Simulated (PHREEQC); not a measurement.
Part of a PHREEQC output (ion-association model, wateq4f.dat) (species under 1e-09 mol/kgw left out):

```
Initial solution 1.

-----------------------------Solution composition------------------------------

	Elements           Molality       Moles

	Fe(3)             1.220e-01   1.220e-01
	K                 1.860e-02   1.860e-02
	P                 6.200e-03   6.200e-03
	S(6)              1.830e-01   1.830e-01

----------------------------Description of solution----------------------------

                                       pH  =   2.734      Charge balance
                                       pe  =   4.000
                        Activity of water  =   0.997
                 Ionic strength (mol/kgw)  =   2.646e-01
                       Mass of water (kg)  =   1.000e+00
                 Total alkalinity (eq/kg)  =  -2.316e-01
                       Temperature (°C)  =  20.00
                  Electrical balance (eq)  =   1.210e-12
 Percent error, 100*(Cat-|An|)/(Cat+|An|)  =   0.00
                               Iterations  =  15
                                  Total H  = 1.110507e+02
                                  Total O  = 5.628214e+01

----------------------------Distribution of species----------------------------

                                               Log       Log       Log    mole V
   Species          Molality    Activity  Molality  Activity     Gamma  cm³/mol

   H+              2.340e-03   1.844e-03    -2.631    -2.734    -0.103      0.00
   H2O             5.551e+01   9.967e-01     1.744    -0.001     0.000     18.05
Fe(3)         1.220e-01
   FeSO4+          7.193e-02   5.197e-02    -1.143    -1.284    -0.141     (0)
   Fe(SO4)2-       2.340e-02   1.728e-02    -1.631    -1.763    -0.132     (0)
   FeH2PO4+2       6.169e-03   1.760e-03    -2.210    -2.755    -0.545     (0)
   Fe2(OH)2+4      3.322e-03   2.601e-05    -2.479    -4.585    -2.106     (0)
   FeOH+2          3.248e-03   8.851e-04    -2.488    -3.053    -0.565     (0)
   Fe+3            2.913e-03   3.422e-04    -2.536    -3.466    -0.930     (0)
   Fe3(OH)4+5      2.218e-03   1.135e-06    -2.654    -5.945    -3.291     (0)
   FeHSO4+2        8.676e-04   2.581e-04    -3.062    -3.588    -0.527     (0)
   Fe(OH)2+        1.787e-04   1.306e-04    -3.748    -3.884    -0.136     (0)
   FeHPO4+         6.658e-08   4.879e-08    -7.177    -7.312    -0.135     (0)
   Fe(OH)3         6.855e-09   7.286e-09    -8.164    -8.138     0.026     (0)
K             1.860e-02
   K+              1.700e-02   1.177e-02    -1.770    -1.929    -0.160     (0)
   KSO4-           1.605e-03   1.173e-03    -2.795    -2.931    -0.136     (0)
P             6.200e-03
   FeH2PO4+2       6.169e-03   1.760e-03    -2.210    -2.755    -0.545     (0)
   H2PO4-          2.615e-05   1.911e-05    -4.583    -4.719    -0.136     (0)
   H3PO4           4.595e-06   4.883e-06    -5.338    -5.311     0.026     (0)
   FeHPO4+         6.658e-08   4.879e-08    -7.177    -7.312    -0.135     (0)
   HPO4-2          2.295e-09   6.253e-10    -8.639    -9.204    -0.565     (0)
S(6)          1.830e-01
   FeSO4+          7.193e-02   5.197e-02    -1.143    -1.284    -0.141     (0)
   SO4-2           5.830e-02   1.550e-02    -1.234    -1.810    -0.575     (0)
   Fe(SO4)2-       2.340e-02   1.728e-02    -1.631    -1.763    -0.132     (0)
   HSO4-           3.511e-03   2.498e-03    -2.455    -2.602    -0.148     (0)
   KSO4-           1.605e-03   1.173e-03    -2.795    -2.931    -0.136     (0)
   FeHSO4+2        8.676e-04   2.581e-04    -3.062    -3.588    -0.527     (0)

------------------------------Saturation indices-------------------------------

  Phase               SI** log IAP   log K(293 K,   1 atm)

  Fe(OH)3(a)       -0.16      4.73    4.89  Fe(OH)3
  Goethite          5.55      4.73   -0.82  FeOOH
  H2(g)           -13.47    -16.60   -3.13  H2
  H2O(g)           -1.64     -0.00    1.64  H2O
  Hematite         13.09      9.47   -3.62  Fe2O3
  Jarosite-K        9.27      0.45   -8.82  KFe3(SO4)2(OH)6
  JarositeH         4.34     -0.36   -4.70  (H3O)Fe3(SO4)2(OH)6
  Maghemite         3.08      9.47    6.39  Fe2O3
  O2(g)           -57.98    -60.83   -2.85  O2
  Strengite         4.05    -22.33  -26.37  FePO4:2H2O

**For a gas, SI = log10(fugacity). Fugacity = pressure * phi / 1 atm.
  For ideal gases, phi = 1.
```

**Question.** What share of the K does its main species hold, and what mean charge does dissolved K carry?

**Answer.** K+ holds 91 % of the K; over all its species the charge per K is 0.83.

No solid was allowed to form. Saturation is exceeded, for instance for Jarosite-K, Strengite; the values hold only as long as no solid forms. Species that the database lacks are ignored. H3PO4, which wateq4f.dat lacks, is added to it with the constant of phreeqc.dat. Rows of some solids may be left out of the saturation table. The pe isn't typed and stays at its default of 4, so the indices of metals, sulfur and redox gases mean little.
